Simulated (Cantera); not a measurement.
Cantera with NASA thermochemical tables; ideal gases at 1 bar, condensed phases pure. Values are per mole of reaction as written; species without (g) are pure solids or liquids, kept so even where they would boil at 1 bar. The tables' values for BOCl are old estimates.

6 B + 2 O3(g) + 3 Cl2(g) = 6 BOCl(g)

```json
[
 {"T (K)": "1700", "ΔH° (kJ)": "-2214.1", "ΔS° (J/K)": "214.7", "ΔG° (kJ)": "-2579.1", "log10 K": "79.25"},
 {"T (K)": "1750", "ΔH° (kJ)": "-2216.4", "ΔS° (J/K)": "213.4", "ΔG° (kJ)": "-2589.8", "log10 K": "77.30"},
 {"T (K)": "1800", "ΔH° (kJ)": "(withheld)", "ΔS° (J/K)": "(withheld)", "ΔG° (kJ)": "(withheld)", "log10 K": "(withheld)"},
 {"T (K)": "1850", "ΔH° (kJ)": "-2221.6", "ΔS° (J/K)": "210.5", "ΔG° (kJ)": "-2611.0", "log10 K": "73.72"},
 {"T (K)": "1900", "ΔH° (kJ)": "-2224.3", "ΔS° (J/K)": "209.0", "ΔG° (kJ)": "-2621.5", "log10 K": "72.07"},
 {"T (K)": "1950", "ΔH° (kJ)": "-2227.3", "ΔS° (J/K)": "207.5", "ΔG° (kJ)": "-2631.9", "log10 K": "70.50"},
 {"T (K)": "2000", "ΔH° (kJ)": "(withheld)", "ΔS° (J/K)": "(withheld)", "ΔG° (kJ)": "(withheld)", "log10 K": "(withheld)"},
 {"T (K)": "2050", "ΔH° (kJ)": "(withheld)", "ΔS° (J/K)": "(withheld)", "ΔG° (kJ)": "(withheld)", "log10 K": "(withheld)"},
 {"T (K)": "2100", "ΔH° (kJ)": "(withheld)", "ΔS° (J/K)": "(withheld)", "ΔG° (kJ)": "(withheld)", "log10 K": "(withheld)"},
 {"T (K)": "2150", "ΔH° (kJ)": "-2240.6", "ΔS° (J/K)": "201.0", "ΔG° (kJ)": "-2672.8", "log10 K": "64.93"},
 {"T (K)": "2200", "ΔH° (kJ)": "-2244.4", "ΔS° (J/K)": "199.3", "ΔG° (kJ)": "-2682.8", "log10 K": "63.70"}
]
```

Question: Fill in the missing entries.

Answer: 
- 1800, ΔH° (kJ): -2218.9
- 1800, ΔS° (J/K): 212.0
- 1800, ΔG° (kJ): -2600.4
- 1800, log10 K: 75.46
- 2000, ΔH° (kJ): -2230.3
- 2000, ΔS° (J/K): 206.0
- 2000, ΔG° (kJ): -2642.2
- 2000, log10 K: 69.01
- 2050, ΔH° (kJ): -2233.6
- 2050, ΔS° (J/K): 204.3
- 2050, ΔG° (kJ): -2652.5
- 2050, log10 K: 67.59
- 2100, ΔH° (kJ): -2237.0
- 2100, ΔS° (J/K): 202.7
- 2100, ΔG° (kJ): -2662.7
- 2100, log10 K: 66.23
